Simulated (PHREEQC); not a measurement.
Part of a PHREEQC output (ion-association model, wateq4f.dat) (species under 1e-09 mol/kgw left out):

```
Initial solution 1.

-----------------------------Solution composition------------------------------

	Elements           Molality       Moles

	Cl                1.500e-03   1.500e-03
	F                 1.800e-02   1.800e-02
	K                 1.500e-03   1.500e-03
	Na                4.800e-03   4.800e-03
	S(6)              2.400e-03   2.400e-03

----------------------------Description of solution----------------------------

                                       pH  =   2.790      Charge balance
                                       pe  =   4.000
                        Activity of water  =   0.999
                 Ionic strength (mol/kgw)  =   9.629e-03
                       Mass of water (kg)  =   1.000e+00
                 Total alkalinity (eq/kg)  =  -1.800e-02
                       Temperature (°C)  =  80.00
                  Electrical balance (eq)  =   1.242e-15
 Percent error, 100*(Cat-|An|)/(Cat+|An|)  =   0.00
                               Iterations  =   8
                                  Total H  = 1.110304e+02
                                  Total O  = 5.551582e+01

----------------------------Distribution of species----------------------------

                                               Log       Log       Log    mole V
   Species          Molality    Activity  Molality  Activity     Gamma  cm³/mol

   H+              1.790e-03   1.621e-03    -2.747    -2.790    -0.043      0.00
   H2O             5.551e+01   9.995e-01     1.744    -0.000     0.000     18.54
Cl            1.500e-03
   Cl-             1.500e-03   1.337e-03    -2.824    -2.874    -0.050     (0)
F             1.800e-02
   HF              1.518e-02   1.521e-02    -1.819    -1.818     0.001     (0)
   F-              2.373e-03   2.113e-03    -2.625    -2.675    -0.050     (0)
   HF2-            1.546e-04   1.378e-04    -3.811    -3.861    -0.050     (0)
   H2F2            6.862e-05   6.878e-05    -4.164    -4.163     0.001     (0)
   NaF             5.165e-06   5.176e-06    -5.287    -5.286     0.001     (0)
K             1.500e-03
   K+              1.476e-03   1.315e-03    -2.831    -2.881    -0.050     (0)
   KSO4-           2.382e-05   2.135e-05    -4.623    -4.671    -0.048     (0)
Na            4.800e-03
   Na+             4.762e-03   4.256e-03    -2.322    -2.371    -0.049     (0)
   NaSO4-          3.282e-05   2.942e-05    -4.484    -4.531    -0.048     (0)
   NaF             5.165e-06   5.176e-06    -5.287    -5.286     0.001     (0)
S(6)          2.400e-03
   SO4-2           1.601e-03   1.027e-03    -2.796    -2.988    -0.193     (0)
   HSO4-           7.423e-04   6.634e-04    -3.129    -3.178    -0.049     (0)
   NaSO4-          3.282e-05   2.942e-05    -4.484    -4.531    -0.048     (0)
   KSO4-           2.382e-05   2.135e-05    -4.623    -4.671    -0.048     (0)

------------------------------Saturation indices-------------------------------

  Phase               SI** log IAP   log K(353 K,   1 atm)

  H2(g)           -13.58    -16.93   -3.35  H2
  H2O(g)           -0.31     -0.00    0.31  H2O
  Halite           -6.93     -5.24    1.69  NaCl
  Mirabilite       -8.79     -7.73    1.05  Na2SO4:10H2O
  O2(g)           -40.43    -43.53   -3.11  O2
  Thenardite       -7.49     -7.73   -0.24  Na2SO4

**For a gas, SI = log10(fugacity). Fugacity = pressure * phi / 1 atm.
  For ideal gases, phi = 1.
```

### Question
What share of the K does its main species hold, and what mean charge does dissolved K carry?

### Answer
K+ holds 98 % of the K; over all its species the charge per K is 0.97.

No solid was allowed to form. Complexes and solids missing from the database can't appear. Constants without temperature data keep their 25 °C values here. Rows of some solids may be left out of the saturation table. The pe isn't typed and stays at its default of 4, so the indices of metals, sulfur and redox gases mean little. Solids whose constants lack an enthalpy keep their 25 °C log K in the table.
